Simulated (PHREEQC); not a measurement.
PHREEQC input (ion-association model, wateq4f.dat):

```
SOLUTION_SPECIES
  PO4-3 + 3H+ = H3PO4  # constants of phreeqc.dat
    -log_k 21.721
    -delta_h -10.1 kJ
SOLUTION 1
  temp 25
  units mmol/kgw
  pH 7 charge
  P 1.2
  K 1.2
  Cl 0.055
  As(5) 0.84
END
```

Output (species under 1e-12 mol/kgw left out):

```
Initial solution 1.

-----------------------------Solution composition------------------------------

	Elements           Molality       Moles

	As(5)             8.400e-04   8.400e-04
	Cl                5.500e-05   5.500e-05
	K                 1.200e-03   1.200e-03
	P                 1.200e-03   1.200e-03

----------------------------Description of solution----------------------------

                                       pH  =   3.176      Charge balance
                                       pe  =   4.000
                        Activity of water  =   1.000
                 Ionic strength (mol/kgw)  =   1.898e-03
                       Mass of water (kg)  =   1.000e+00
                 Total alkalinity (eq/kg)  =  -8.950e-04
                       Temperature (°C)  =  25.00
                  Electrical balance (eq)  =   3.008e-12
 Percent error, 100*(Cat-|An|)/(Cat+|An|)  =   0.00
                               Iterations  =   9
                                  Total H  = 1.110174e+02
                                  Total O  = 5.551438e+01

----------------------------Distribution of species----------------------------

                                               Log       Log       Log    mole V
   Species          Molality    Activity  Molality  Activity     Gamma  cm³/mol

   H+              6.980e-04   6.671e-04    -3.156    -3.176    -0.020      0.00
   OH-             1.576e-11   1.501e-11   -10.803   -10.824    -0.021     (0)
   H2O             5.551e+01   9.999e-01     1.744    -0.000     0.000     18.07
As(5)         8.400e-04
   H2AsO4-         7.454e-04   7.102e-04    -3.128    -3.149    -0.021     (0)
   H3AsO4          9.449e-05   9.453e-05    -4.025    -4.024     0.000     (0)
   HAsO4-2         8.938e-08   7.366e-08    -7.049    -7.133    -0.084     (0)
Cl            5.500e-05
   Cl-             5.500e-05   5.239e-05    -4.260    -4.281    -0.021     (0)
K             1.200e-03
   K+              1.200e-03   1.143e-03    -2.921    -2.942    -0.021     (0)
   KHPO4-          2.276e-10   2.170e-10    -9.643    -9.663    -0.021     (0)
P             1.200e-03
   H2PO4-          1.097e-03   1.046e-03    -2.960    -2.980    -0.021     (0)
   H3PO4           1.027e-04   1.028e-04    -3.988    -3.988     0.000     (0)
   HPO4-2          1.179e-07   9.738e-08    -6.929    -7.012    -0.083     (0)
   KHPO4-          2.276e-10   2.170e-10    -9.643    -9.663    -0.021     (0)

------------------------------Saturation indices-------------------------------

  Phase               SI** log IAP   log K(298 K,   1 atm)

  As2O5(cr)       -16.28     -8.05    8.23  As2O5
  H2(g)           -14.35    -17.50   -3.15  H2
  H2O(g)           -1.51     -0.00    1.51  H2O
  O2(g)           -54.48    -57.38   -2.89  O2

**For a gas, SI = log10(fugacity). Fugacity = pressure * phi / 1 atm.
  For ideal gases, phi = 1.
```

This is a speciation only: nothing precipitates in the calculation. Complexes and solids missing from the database can't appear. H3PO4, which wateq4f.dat lacks, is added to it with the constant of phreeqc.dat. Rows of some solids may be left out of the saturation table. The pe isn't typed and stays at its default of 4, so the indices of metals, sulfur and redox gases mean little.
